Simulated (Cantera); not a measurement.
# Reactions in the system H-Nb-O

Standard-state values (1 bar) from the NASA 1993 polynomials, evaluated with Cantera. Values are per mole of reaction as written; species without (g) are pure solids or liquids, kept so even where they would boil at 1 bar. NbO: taken at fixed stoichiometry.

NbO + H₂(g) ⇌ Nb + H₂O(g)

| T (K) | ΔH° (kJ) | ΔS° (J/K) | ΔG° (kJ) | log10 K | condensed phases |
|---|---|---|---|---|---|
| 1323 | 164.6 | 29.1 | 126.1 | -4.98 | NbO(s), Nb(s) |
| 1473 | 162.9 | 27.9 | 121.9 | -4.32 | NbO(s), Nb(s) |
| 1623 | 161.3 | 26.8 | 117.8 | -3.79 | NbO(s), Nb(s) |
| 1773 | 159.7 | 25.9 | 113.8 | -3.35 | NbO(s), Nb(s) |
| 1923 | 158.2 | 25.1 | 110.0 | -2.99 | NbO(s), Nb(s) |
| 2073 | 156.7 | 24.4 | 106.3 | -2.68 | NbO(s), Nb(s) |
| 2223 | 70.0 | -14.9 | 103.2 | -2.42 | NbO(l), Nb(s) |
| 2373 | 68.8 | -15.5 | 105.4 | -2.32 | NbO(l), Nb(s) |
| 2523 | 67.9 | -15.8 | 107.8 | -2.23 | NbO(l), Nb(s) |
| 2673 | 67.4 | -16.0 | 110.2 | -2.15 | NbO(l), Nb(s) |
| 2823 | 93.5 | -6.5 | 111.9 | -2.07 | NbO(l), Nb(l) |
